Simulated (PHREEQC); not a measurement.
Part of a PHREEQC output (ion-association model, wateq4f.dat) (species under 1e-09 mol/kgw left out):

```
Initial solution 1.

-----------------------------Solution composition------------------------------

	Elements           Molality       Moles

	Cl                7.800e-03   7.800e-03
	Fe(2)             8.300e-04   8.300e-04
	Na                1.940e-03   1.940e-03
	S(6)              1.800e-03   1.800e-03

----------------------------Description of solution----------------------------

                                       pH  =   2.180      Charge balance
                                       pe  =   4.000
                        Activity of water  =   1.000
                 Ionic strength (mol/kgw)  =   1.273e-02
                       Mass of water (kg)  =   1.000e+00
                 Total alkalinity (eq/kg)  =  -7.800e-03
                       Temperature (°C)  =  20.00
                  Electrical balance (eq)  =   2.462e-15
 Percent error, 100*(Cat-|An|)/(Cat+|An|)  =   0.00
                               Iterations  =  10
                                  Total H  = 1.110202e+02
                                  Total O  = 5.551342e+01

----------------------------Distribution of species----------------------------

                                               Log       Log       Log    mole V
   Species          Molality    Activity  Molality  Activity     Gamma  cm³/mol

   H+              7.291e-03   6.607e-03    -2.137    -2.180    -0.043      0.00
   H2O             5.551e+01   9.997e-01     1.744    -0.000     0.000     18.05
Cl            7.800e-03
   Cl-             7.795e-03   6.942e-03    -2.108    -2.159    -0.050     (0)
   FeCl+           5.287e-06   4.732e-06    -5.277    -5.325    -0.048     (0)
Fe(2)         8.300e-04
   Fe+2            7.592e-04   4.938e-04    -3.120    -3.306    -0.187     (0)
   FeSO4           6.246e-05   6.264e-05    -4.204    -4.203     0.001     (0)
   FeCl+           5.287e-06   4.732e-06    -5.277    -5.325    -0.048     (0)
   FeHSO4+         3.006e-06   2.683e-06    -5.522    -5.571    -0.049     (0)
Na            1.940e-03
   Na+             1.933e-03   1.727e-03    -2.714    -2.763    -0.049     (0)
   NaSO4-          7.323e-06   6.563e-06    -5.135    -5.183    -0.048     (0)
S(6)          1.800e-03
   SO4-2           1.221e-03   7.829e-04    -2.913    -3.106    -0.193     (0)
   HSO4-           5.058e-04   4.519e-04    -3.296    -3.345    -0.049     (0)
   FeSO4           6.246e-05   6.264e-05    -4.204    -4.203     0.001     (0)
   NaSO4-          7.323e-06   6.563e-06    -5.135    -5.183    -0.048     (0)
   FeHSO4+         3.006e-06   2.683e-06    -5.522    -5.571    -0.049     (0)

------------------------------Saturation indices-------------------------------

  Phase               SI** log IAP   log K(293 K,   1 atm)

  H2(g)           -12.36    -15.49   -3.13  H2
  H2O(g)           -1.64     -0.00    1.64  H2O
  Halite           -6.49     -4.92    1.57  NaCl
  Melanterite      -4.14     -6.41   -2.27  FeSO4:7H2O
  Mirabilite       -7.28     -8.63   -1.35  Na2SO4:10H2O
  O2(g)           -60.19    -63.05   -2.85  O2
  Thenardite       -8.46     -8.63   -0.17  Na2SO4

**For a gas, SI = log10(fugacity). Fugacity = pressure * phi / 1 atm.
  For ideal gases, phi = 1.
```

Question: What share of the Fe does its main species hold, and what mean charge does dissolved Fe carry?

Answer: Fe+2 holds 91 % of the Fe; over all its species the charge per Fe is 1.84.

Precipitation was switched off in this run. Rows of some solids may be left out of the saturation table. The pe isn't typed and stays at its default of 4, so the indices of metals, sulfur and redox gases mean little.
